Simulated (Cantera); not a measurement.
Feed: 1 mol Si₂H₆, a varied amount of O₃, 62 mol H₂, at 45.0 Pa.

Method: chemical equilibrium by Gibbs-energy minimisation in Cantera with the NASA 1993 tables (ideal gas, pure condensed phases). Candidate condensed phases: H₂O, Si, SiO₂; 18 gas species. The feed counts by its element totals alone. Mutual solubility and eutectic melting of coexisting phases are not modelled. The tables hold silica as quartz up to 1696 K and as liquid above; real silica turns to tridymite and cristobalite and melts near 1996 K. Rates play no part.

Stable condensed phases, one row left out:

```
T in °C \ n(O₃) in mol
         0.15  0.2 0.26 0.33 0.43 0.55 0.71 0.92  1.2
   1327     A    A    A    A    A    A    B    B    B
   1277     A    A    A    A    A    A    B    B    B
   1227     A    A    A    A    A    A    B    B    B
   1177     A    A    A    A    A    A    B    B    B
   1127     A    A    A    A    A    A    B    B    B
   1077     A    A    A    A    A    A    B    B    B
   1027     A    A    A    A    C    C    C    C    B
    927     C    C    C    C    C    C    C    C    C
    877     C    C    C    C    C    C    C    C    C
    827     C    C    C    C    C    C    C    C    C
    777     C    C    C    C    C    C    C    C    C
    727     C    C    C    C    C    C    C    C    C
```

A: Si; B: SiO₂; C: Si + SiO₂.

Q: Give the row for 977 °C.

A: 0.15: Si + SiO₂; 0.2: Si + SiO₂; 0.26: Si + SiO₂; 0.33: Si + SiO₂; 0.43: Si + SiO₂; 0.55: Si + SiO₂; 0.71: Si + SiO₂; 0.92: Si + SiO₂; 1.2: Si + SiO₂.
